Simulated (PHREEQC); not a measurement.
Part of a PHREEQC output (ion-association model, wateq4f.dat) (species under 1e-09 mol/kgw left out):

```
Initial solution 1.

-----------------------------Solution composition------------------------------

	Elements           Molality       Moles

	C(4)              1.315e-05   1.315e-05  Equilibrium with CO2(g)
	K                 1.700e-01   1.700e-01
	N(5)              1.700e-01   1.700e-01

----------------------------Description of solution----------------------------

                                       pH  =   5.647      Charge balance
                                       pe  =   4.000
                        Activity of water  =   0.994
                 Ionic strength (mol/kgw)  =   1.700e-01
                       Mass of water (kg)  =   1.000e+00
                 Total alkalinity (eq/kg)  =   9.333e-12
                       Total CO2 (mol/kg)  =   1.315e-05
                       Temperature (°C)  =  25.00
                  Electrical balance (eq)  =  -9.332e-12
 Percent error, 100*(Cat-|An|)/(Cat+|An|)  =  -0.00
                               Iterations  =  16
                                  Total H  = 1.110124e+02
                                  Total O  = 5.601625e+01

----------------------------Distribution of species----------------------------

                                               Log       Log       Log    mole V
   Species          Molality    Activity  Molality  Activity     Gamma  cm³/mol

   H+              2.802e-06   2.253e-06    -5.553    -5.647    -0.095      0.00
   OH-             6.137e-09   4.418e-09    -8.212    -8.355    -0.143     (0)
   H2O             5.551e+01   9.942e-01     1.744    -0.003     0.000     18.07
C(4)          1.315e-05
   CO2             1.035e-05   1.077e-05    -4.985    -4.968     0.017     (0)
   HCO3-           2.795e-06   2.113e-06    -5.554    -5.675    -0.121     (0)
K             1.700e-01
   K+              1.700e-01   1.231e-01    -0.770    -0.910    -0.140     (0)
N(5)          1.700e-01
   NO3-            1.700e-01   1.205e-01    -0.770    -0.919    -0.150     (0)

------------------------------Saturation indices-------------------------------

  Phase               SI** log IAP   log K(298 K,   1 atm)

  CO2(g)           -3.50     -4.97   -1.47  CO2
  H2(g)           -19.29    -22.44   -3.15  H2
  H2O(g)           -1.51     -0.00    1.51  H2O
  O2(g)           -44.60    -47.50   -2.89  O2

**For a gas, SI = log10(fugacity). Fugacity = pressure * phi / 1 atm.
  For ideal gases, phi = 1.
```

Task: What share of the C does its main species hold, and what mean charge does dissolved C carry?

Result: CO2 holds 79 % of the C; over all its species the charge per C is -0.21.

Precipitation was switched off in this run. Rows of some solids may be left out of the saturation table. The pe isn't typed and stays at its default of 4, so the indices of metals, sulfur and redox gases mean little.
